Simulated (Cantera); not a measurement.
# Reactions in the system C-Cl-Ti

Source: NASA polynomial tables (part measured, part estimated), evaluated in Cantera. Values are per mole of reaction as written; species without (g) are pure solids or liquids, kept so even where they would boil at 1 bar.

CCl4(g) + 2 TiCl2 = 2 TiCl4(g) + C

```csv
T (K),ΔH° (kJ),ΔS° (J/K),ΔG° (kJ),log10 K
300,-399.6,230.7,-468.8,81.63
500,-404.8,217.6,-513.6,53.65
700,-411.0,207.2,-556.0,41.49
900,-418.1,198.2,-596.6,34.62
1100,-426.4,189.9,-635.4,30.17
1300,-436.1,181.9,-672.6,27.02
```
